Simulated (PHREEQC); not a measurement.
PHREEQC input (ion-association model, wateq4f.dat):

```
SOLUTION 1
  temp 25
  units mol/kgw
  pH 7 charge
  N(5) 0.480074
  Pb 0.24
  K 7.4e-05
  S(6) 0.0006
  Na 0.0012
END
```

Output (species under 1e-12 mol/kgw left out):

```
Initial solution 1.

-----------------------------Solution composition------------------------------

	Elements           Molality       Moles

	K                 7.400e-05   7.400e-05
	N(5)              4.801e-01   4.801e-01
	Na                1.200e-03   1.200e-03
	Pb                2.400e-01   2.400e-01
	S(6)              6.000e-04   6.000e-04

----------------------------Description of solution----------------------------

                                       pH  =   4.121      Charge balance
                                       pe  =   4.000
                        Activity of water  =   0.990
                 Ionic strength (mol/kgw)  =   4.543e-01
                       Mass of water (kg)  =   1.000e+00
                 Total alkalinity (eq/kg)  =  -1.195e-16
                       Temperature (°C)  =  25.00
                  Electrical balance (eq)  =  -9.515e-14
 Percent error, 100*(Cat-|An|)/(Cat+|An|)  =  -0.00
                               Iterations  =  11
                                  Total H  = 1.110126e+02
                                  Total O  = 5.694894e+01

----------------------------Distribution of species----------------------------

                                               Log       Log       Log    mole V
   Species          Molality    Activity  Molality  Activity     Gamma  cm³/mol

   H+              9.867e-05   7.574e-05    -4.006    -4.121    -0.115      0.00
   OH-             2.044e-10   1.308e-10    -9.690    -9.883    -0.194     (0)
   H2O             5.551e+01   9.900e-01     1.744    -0.004     0.000     18.07
K             7.400e-05
   K+              7.399e-05   4.812e-05    -4.131    -4.318    -0.187     (0)
   KSO4-           1.444e-08   1.007e-08    -7.841    -7.997    -0.157     (0)
N(5)          4.801e-01
   NO3-            3.472e-01   2.158e-01    -0.459    -0.666    -0.207     (0)
   PbNO3+          1.329e-01   9.721e-02    -0.876    -1.012    -0.136     (0)
Na            1.200e-03
   Na+             1.200e-03   8.529e-04    -2.921    -3.069    -0.148     (0)
   NaSO4-          1.825e-07   1.273e-07    -6.739    -6.895    -0.157     (0)
Pb            2.400e-01
   PbNO3+          1.329e-01   9.721e-02    -0.876    -1.012    -0.136     (0)
   Pb+2            1.064e-01   3.046e-02    -0.973    -1.516    -0.543     (0)
   PbSO4           4.594e-04   5.101e-04    -3.338    -3.292     0.045     (0)
   Pb2OH+3         8.838e-05   5.294e-06    -4.054    -5.276    -1.223     (0)
   PbOH+           1.061e-05   7.763e-06    -4.974    -5.110    -0.136     (0)
   Pb(SO4)2-2      2.785e-07   7.971e-08    -6.555    -7.099    -0.543     (0)
   Pb(OH)2         3.556e-11   3.948e-11   -10.449   -10.404     0.045     (0)
   Pb3(OH)4+2      3.800e-12   1.088e-12   -11.420   -11.964    -0.543     (0)
S(6)          6.000e-04
   PbSO4           4.594e-04   5.101e-04    -3.338    -3.292     0.045     (0)
   SO4-2           1.395e-04   2.978e-05    -3.855    -4.526    -0.671     (0)
   HSO4-           3.260e-07   2.193e-07    -6.487    -6.659    -0.172     (0)
   Pb(SO4)2-2      2.785e-07   7.971e-08    -6.555    -7.099    -0.543     (0)
   NaSO4-          1.825e-07   1.273e-07    -6.739    -6.895    -0.157     (0)
   KSO4-           1.444e-08   1.007e-08    -7.841    -7.997    -0.157     (0)

------------------------------Saturation indices-------------------------------

  Phase               SI** log IAP   log K(298 K,   1 atm)

  Anglesite         1.75     -6.04   -7.79  PbSO4
  H2(g)           -16.24    -19.39   -3.15  H2
  H2O(g)           -1.51     -0.00    1.51  H2O
  Larnakite         0.96      0.68   -0.28  PbO:PbSO4
  Litharge         -6.00      6.72   12.72  PbO
  Massicot         -6.19      6.72   12.91  PbO
  Minium          -37.29     36.40   73.69  Pb3O4
  Mirabilite       -9.59    -10.71   -1.11  Na2SO4:10H2O
  O2(g)           -50.71    -53.61   -2.89  O2
  Pb(OH)2          -1.43      6.72    8.15  Pb(OH)2
  Pb2O(OH)2       -12.76     13.44   26.20  PbO:Pb(OH)2
  Pb2O3           -31.36     29.68   61.04  Pb2O3
  Pb3O2SO4         -3.00      7.40   10.40  PbSO4:2PbO
  Pb4(OH)6SO4      -6.99     14.11   21.10  Pb4(OH)6SO4
  Pb4O3SO4         -7.98     14.12   22.10  PbSO4:3PbO
  PbMetal         -13.79     -9.52    4.27  Pb
  PbO:0.3H2O       -6.26      6.72   12.98  PbO:0.33H2O
  Plattnerite     -26.34     22.96   49.30  PbO2
  Thenardite      -10.49    -10.66   -0.18  Na2SO4

**For a gas, SI = log10(fugacity). Fugacity = pressure * phi / 1 atm.
  For ideal gases, phi = 1.
```

This is a speciation only: nothing precipitates in the calculation. Saturation is exceeded, for instance for Anglesite, Larnakite; the values hold only as long as no solid forms. Rows of some solids may be left out of the saturation table. The pe isn't typed and stays at its default of 4, so the indices of metals, sulfur and redox gases mean little.
